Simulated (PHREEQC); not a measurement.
Phosphoric acid bath: an equilibrium model

Dissolve 0.0014 mol/kgw H3PO4, 7.8e-05 mol/kgw HNO3 and 2e-06 mol/kgw H4SiO4 at 25 °C. Closed to the air; pH follows from the charge balance.

The numbers come from PHREEQC with the ion-association model, phreeqc.dat.

Give the saturation index SI = log(IAP/K) of SiO2(a) (SiO2), Quartz (SiO2), Chalcedony (SiO2), before anything precipitates. Which could form?

SiO2(a) -2.99; Quartz -1.72; Chalcedony -2.15. All of them are undersaturated. (pH 2.91.)

A positive SI says that a solid can form, not how fast.
